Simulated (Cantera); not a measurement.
A Cantera script and what it prints.

```python
import numpy as np
import cantera as ct

gas_names = """
    O N
""".split()
cond_names = """
    VN(s) V2O4(I) V2O4(II) V2O4(L)
""".split()


# ... load() reads the species with a 1 bar reference pressure and builds the phases ...
species = {s.name: s for s in load("nasa_gas.yaml", gas_names) + load("nasa_condensed.yaml", cond_names)}
# Each term lists the table entries of one substance; the one whose range holds T is used.
reactions = {
    '2 VN + 4 O(g) = V2O4 + 2 N(g)':
        [(-2, ['VN(s)']), (-4, ['O']), (1, ['V2O4(I)', 'V2O4(II)', 'V2O4(L)']), (2, ['N'])],
}


def pick(names, T):
    return next(species[n] for n in names if species[n].thermo.min_temp <= T <= species[n].thermo.max_temp)


results = []
for label, terms in reactions.items():
    print(label)
    print("     T/K   dH/kJ  dS/(J/K)   dG/kJ   log10 K")
    for T in [300, 823, 1023, 1223, 1423, 1623]:
        used = [(nu, pick(names, T)) for nu, names in terms]
        dH = sum(nu * s.thermo.h(T) for nu, s in used) / 1e6
        dS = sum(nu * s.thermo.s(T) for nu, s in used) / 1e3
        dG = dH - T * dS / 1e3
        logK = -dG * 1e6 / (ct.gas_constant * T * np.log(10))
        results.append((label, T, dH, dS, dG, logK, [s.name for _, s in used]))
        print(f"{T:8g} {dH:8.1f} {dS:8.1f} {dG:8.1f} {logK:8.2f}")
```

Output:

```
2 VN + 4 O(g) = V2O4 + 2 N(g)
     T/K   dH/kJ  dS/(J/K)   dG/kJ   log10 K
     300  -1044.2   -308.7   -951.6   165.69
     823  -1031.6   -276.4   -804.1    51.04
    1023  -1029.4   -274.0   -749.1    38.25
    1223  -1027.1   -271.9   -694.5    29.66
    1423  -1024.8   -270.2   -640.3    23.50
    1623  -1022.5   -268.7   -586.4    18.87
```

Standard-state values (1 bar) from the NASA 1993 polynomials, evaluated with Cantera. VN: taken at fixed stoichiometry. Condensed species are held in their standard states even where they would react or evaporate.
